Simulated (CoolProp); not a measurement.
The fluid at 259.25 K and 0.0453 MPa (gas) is heated at constant pressure to 397.9 K. The same conditions are run with several fluids, on thermodynamics alone (safety and materials aside).

Model: reference Helmholtz-energy equation of state of each fluid (R236FA: Pan 2012; R507A: Lemmon 2003; R1234yf: Lemmon 2022; sulfur dioxide: Gao 2016; C2F6 (R116): Lemmon 2006), in CoolProp. Blends and air are pseudo-pure fits.

| fluid | heat (kJ/kg) | final density (kg/m³) |
|---|---|---|
| R236FA | 121 | 2.09 |
| R507A | 127 | 1.36 |
| R1234yf | 132 | 1.57 |
| sulfur dioxide | 89.9 | 0.880 |
| C2F6 (R116) | 113 | 1.89 |
